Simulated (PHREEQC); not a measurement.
Part of a PHREEQC output (ion-association model, phreeqc.dat) (species under 1e-09 mol/kgw left out):

```
Initial solution 1.

-----------------------------Solution composition------------------------------

	Elements           Molality       Moles

	Cl                1.770e+00   1.770e+00
	Li                1.400e+00   1.400e+00
	Na                6.200e-03   6.200e-03
	S(6)              3.100e-03   3.100e-03

----------------------------Description of solution----------------------------

                                       pH  =   0.572      Charge balance
                                       pe  =   4.000
    Specific Conductance (µS/cm,  25°C)  = 174884
                        Density (g/cm³)  =   1.03536
                               Volume (L)  =   1.03662
                        Activity of water  =   0.940
                 Ionic strength (mol/kgw)  =   1.774e+00
                       Mass of water (kg)  =   1.000e+00
                 Total alkalinity (eq/kg)  =  -3.700e-01
                       Temperature (°C)  =  25.00
                  Electrical balance (eq)  =   4.550e-09
 Percent error, 100*(Cat-|An|)/(Cat+|An|)  =   0.00
                               Iterations  =   8
                                  Total H  = 1.113824e+02
                                  Total O  = 5.551862e+01

----------------------------Distribution of species----------------------------

                                               Log       Log       Log    mole V
   Species          Molality    Activity  Molality  Activity     Gamma  cm³/mol

   H+              3.680e-01   2.681e-01    -0.434    -0.572    -0.138      0.00
   H2O             5.551e+01   9.397e-01     1.744    -0.027     0.000     18.07
Cl            1.770e+00
   Cl-             1.770e+00   1.037e+00     0.248     0.016    -0.232     19.22
Li            1.400e+00
   Li+             1.400e+00   9.090e-01     0.146    -0.041    -0.187     -0.33
   LiSO4-          4.763e-04   2.916e-04    -3.322    -3.535    -0.213     (0)
Na            6.200e-03
   Na+             6.197e-03   4.940e-03    -2.208    -2.306    -0.098      0.05
   NaSO4-          2.897e-06   1.819e-06    -5.538    -5.740    -0.202     26.34
S(6)          3.100e-03
   HSO4-           2.005e-03   1.915e-03    -2.698    -2.718    -0.020     41.35
   SO4-2           6.161e-04   7.348e-05    -3.210    -4.134    -0.923     19.42
   LiSO4-          4.763e-04   2.916e-04    -3.322    -3.535    -0.213     (0)
   NaSO4-          2.897e-06   1.819e-06    -5.538    -5.740    -0.202     26.34

------------------------------Saturation indices-------------------------------

  Phase               SI** log IAP   log K(298 K,   1 atm)

  H2(g)            -9.19    -12.29   -3.10  H2
  H2O(g)           -1.53     -0.03    1.50  H2O
  Halite           -3.86     -2.29    1.57  NaCl
  O2(g)           -64.95    -67.85   -2.89  O2

**For a gas, SI = log10(fugacity). Fugacity = pressure * phi / 1 atm.
  For ideal gases, phi = 1.
```

Q: What share of the S does its main species hold, and what mean charge does dissolved S carry?

A: HSO4- holds 65 % of the S; over all its species the charge per S is -1.20.

No solid was allowed to form. Caution: at this ionic strength the ion-association model is outside its range; a Pitzer model would be the better tool where its parameters exist. Rows of some solids may be left out of the saturation table. The pe isn't typed and stays at its default of 4, so the indices of metals, sulfur and redox gases mean little.
